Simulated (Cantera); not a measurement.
A freely propagating, adiabatic, planar premixed flame of CH₄ : C₂H₆ : O₂ : N₂ = 1 : 0.14 : 2.71 : 10.2 (molar parts), equivalence ratio 0.92, unburnt at 348 K and 1280 Torr; mixture-averaged transport, grid criteria slope 0.08 and curve 0.16, no radiation.

Computed with Cantera and GRI-Mech 3.0 (53 species, 325 reactions). Burning velocities carry a grid error of a few per cent, more on coarse grids.

### Question
What does this change do: 1.1 parts H2 added?

### Answer
```json
[
 {"quantity": "laminar burning velocity", "before": "38.7 cm/s", "after": "64.2 cm/s"},
 {"quantity": "thermal thickness", "before": "0.287 mm", "after": "0.210 mm"},
 {"quantity": "peak x(H₂O₂)", "before": "5.61e-5", "after": "4.07e-5"},
 {"quantity": "peak x(CH₂O)", "before": "0.00126", "after": "0.00105"}
]
```
